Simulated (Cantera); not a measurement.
# Reactions in the system H-Li-O

Standard-state values (1 bar) from the NASA 1993 polynomials, evaluated with Cantera. Values are per mole of reaction as written; species without (g) are pure solids or liquids, kept so even where they would boil at 1 bar.

Li(g) + LiOH ⇌ Li2O + H(g)

```csv
T (K),ΔH° (kJ),ΔS° (J/K),ΔG° (kJ),log10 K,condensed phases
300,-55.0,-29.0,-46.3,8.07,"LiOH(s), Li2O(s)"
773,-73.7,-52.3,-33.2,2.24,"LiOH(l), Li2O(s)"
798,-73.9,-52.6,-31.9,2.09,"LiOH(l), Li2O(s)"
823,-74.0,-52.8,-30.6,1.94,"LiOH(l), Li2O(s)"
848,-74.2,-52.9,-29.3,1.80,"LiOH(l), Li2O(s)"
873,-74.3,-53.1,-27.9,1.67,"LiOH(l), Li2O(s)"
```
